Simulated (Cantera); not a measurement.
# Gas-phase reforming

An isothermal, constant-pressure homogeneous reactor starts with 36.4 % CH4, 58.2 % CO2, 4.37 % H2, 1.05 % H2O, at 1998 K and 0.484 atm.

Detailed kinetics in Cantera: GRI-Mech 3.0 (53 species, 325 reactions).

```
t (s)        x CH4   x CO2   x H2   x CH2CO      x OH   x CH2O    x H2O2
--------  --------  ------  -----  --------  --------  -------  --------
0.000600    0.0728   0.347  0.254  0.000110   4.87e-5  8.26e-5  2.67e-11
0.00165     0.0208   0.192  0.204  0.000218   9.92e-5  4.03e-5  1.01e-10
0.00452    0.00868   0.102  0.200  0.000192  0.000122  1.94e-5  1.48e-10
0.0124     0.00668  0.0675  0.260   7.49e-5   8.07e-5  7.05e-6  6.48e-11
0.0340     0.00381  0.0442  0.316   1.91e-5   5.20e-5  2.02e-6  2.71e-11
0.0933    0.000962  0.0336  0.346   1.90e-6   3.92e-5  3.66e-7  1.55e-11
0.256      2.23e-6  0.0321  0.351   2.11e-9   3.87e-5  3.68e-8  1.50e-11
0.703      2.34e-9  0.0321  0.351  1.29e-12   3.88e-5  3.61e-8  1.51e-11
1.93       2.34e-9  0.0321  0.351  1.29e-12   3.88e-5  3.61e-8  1.51e-11
5.29       2.34e-9  0.0321  0.351  1.29e-12   3.88e-5  3.61e-8  1.51e-11
14.5       2.34e-9  0.0321  0.351  1.29e-12   3.88e-5  3.61e-8  1.51e-11
39.8       2.34e-9  0.0321  0.351  1.29e-12   3.88e-5  3.61e-8  1.51e-11
109        2.34e-9  0.0321  0.351  1.29e-12   3.88e-5  3.61e-8  1.51e-11
300        2.34e-9  0.0321  0.351  1.29e-12   3.88e-5  3.61e-8  1.51e-11
```
x: mole fraction; the columns are a selection and need not sum to one.

Equilibrium at this temperature and pressure: CH4 2.65e-9, CO2 0.0321, H2 0.351, CH2CO 1.46e-12, OH 3.88e-5, CH2O 3.61e-8, H2O2 1.51e-11 (gas phase only).
